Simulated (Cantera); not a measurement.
A Cantera script and its output.

```python
import numpy as np
import cantera as ct

gas = ct.Solution("gri30.yaml")
gas.TPX = 1198, 1000000, {'C2H4': 1, 'O2': 4.29, 'N2': 32.6}
reactor = ct.IdealGasReactor(gas, energy="on", clone=False)
net = ct.ReactorNet([reactor])
net.rtol, net.atol = 1e-08, 1e-16
show = ['C2H4', 'O2', 'CH2', 'CH2CO', 'H2']
times = np.geomspace(2e-06, 3, 15)

steps = ct.SolutionArray(gas, extra=["t"])
rows = []
print(f"{'t/s':>10s}{'T/K':>9s}{'P/Pa':>11s}" + "".join(f"{s:>11s}" for s in show))
for t in times:
    while net.time < t:
        t_next = net.step()
        steps.append(gas.state, t=t_next)
    rows.append([np.interp(t, steps.t, y) for y in (steps.T, steps.P, *steps(*show).X.T)])
    print(f"{t:10.3e}{rows[-1][0]:9.1f}{rows[-1][1]:11.4g}" + "".join(f"{x:11.3e}" for x in rows[-1][2:]))
rate = np.gradient(steps.T, steps.t)
print("integrator steps:", len(steps.t))
if steps.T.max() > steps.T[0] + 200:
    print(f"time of steepest temperature rise: {steps.t[rate.argmax()]:.4e} s")
gas.TPX = 1198, 1000000, {'C2H4': 1, 'O2': 4.29, 'N2': 32.6}
gas.equilibrate("UV")
print(f"equilibrium (UV): T = {gas.T:.1f} K  " + "  ".join(f"{s} {gas[s].X[0]:.3e}" for s in show))
```

Result:

```
       t/s      T/K       P/Pa       C2H4         O2        CH2      CH2CO         H2
 2.000e-06   1198.0      1e+06  2.639e-02  1.132e-01  1.127e-20  6.135e-13  1.040e-09
 5.523e-06   1198.0      1e+06  2.639e-02  1.132e-01  4.484e-20  2.457e-12  2.871e-09
 1.525e-05   1198.0      1e+06  2.639e-02  1.132e-01  1.549e-19  8.496e-12  7.930e-09
 4.212e-05   1198.0      1e+06  2.639e-02  1.132e-01  5.812e-19  3.184e-11  2.190e-08
 1.163e-04   1198.0      1e+06  2.639e-02  1.132e-01  2.816e-18  1.539e-10  6.049e-08
 3.212e-04   1198.0      1e+06  2.639e-02  1.132e-01  2.314e-17  1.255e-09  1.672e-07
 8.870e-04   1198.0      1e+06  2.639e-02  1.132e-01  1.182e-15  6.128e-08  4.748e-07
 2.449e-03   2368.2  1.979e+06  3.943e-29  3.362e-02  3.595e-19  2.811e-21  1.926e-04
 6.764e-03   2362.0  1.974e+06  3.458e-29  3.248e-02  3.222e-19  2.502e-21  1.898e-04
 1.868e-02   2354.4  1.968e+06  2.940e-29  3.110e-02  2.804e-19  2.170e-21  1.865e-04
 5.159e-02   2351.4  1.965e+06  2.834e-29  3.057e-02  2.656e-19  2.055e-21  1.853e-04
 1.425e-01   2351.3  1.965e+06  2.732e-29  3.055e-02  2.651e-19  2.051e-21  1.853e-04
 3.934e-01   2351.3  1.965e+06  2.674e-29  3.055e-02  2.651e-19  2.051e-21  1.853e-04
 1.086e+00   2351.3  1.965e+06  2.779e-29  3.055e-02  2.651e-19  2.051e-21  1.853e-04
 3.000e+00   2351.3  1.965e+06  2.775e-29  3.055e-02  2.651e-19  2.051e-21  1.853e-04
integrator steps: 1917
time of steepest temperature rise: 1.3958e-03 s
equilibrium (UV): T = 2351.3 K  C2H4 3.424e-29  O2 3.055e-02  CH2 4.371e-19  CH2CO 2.914e-21  H2 1.853e-04
```

Model: GRI-Mech 3.0 (53 species, 325 reactions), integrated in Cantera. GRI-Mech 3.0 was tuned for natural gas; its chemistry of ethylene as a main component is partial and can be far from experiment.
